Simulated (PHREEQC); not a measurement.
KOH is added in steps, without added water, to 1 kg of water holding 0.83 mmol/kgw H3AsO3, 5.2 mmol/kgw NH3 and 86 mmol/kgw NaCl, at 25 °C. No oxygen is let in. The system is closed to CO2. The run lets Arsenolite, Halite precipitate or redissolve, and no other solid.

Base run: PHREEQC, ion-association model, wateq4f.dat. Each further column changes one thing. The table gives pH.

| KOH added (mol) | base | all activity coefficients set to 1 | metal-ligand complexes left out | Debye-Hückel limiting law | Davies equation for every ion |
|---|---|---|---|---|---|
| 0 | 10.03 | 10.06 | 10.03 | 10.02 | 10.03 |
| 0.001875 | 10.96 | 11.06 | 10.96 | 10.92 | 10.97 |
| 0.003281 | 11.29 | 11.40 | 11.29 | 11.25 | 11.30 |
| 0.005156 | 11.53 | 11.64 | 11.53 | 11.49 | 11.54 |
| 0.006562 | 11.65 | 11.76 | 11.65 | 11.61 | 11.66 |
| 0.008438 | 11.77 | 11.88 | 11.77 | 11.73 | 11.78 |
| 0.009844 | 11.84 | 11.96 | 11.84 | 11.80 | 11.85 |
| 0.01172 | 11.92 | 12.04 | 11.92 | 11.88 | 11.93 |
| 0.01312 | 11.97 | 12.09 | 11.97 | 11.93 | 11.98 |
| 0.015 | 12.03 | 12.15 | 12.03 | 11.99 | 12.05 |
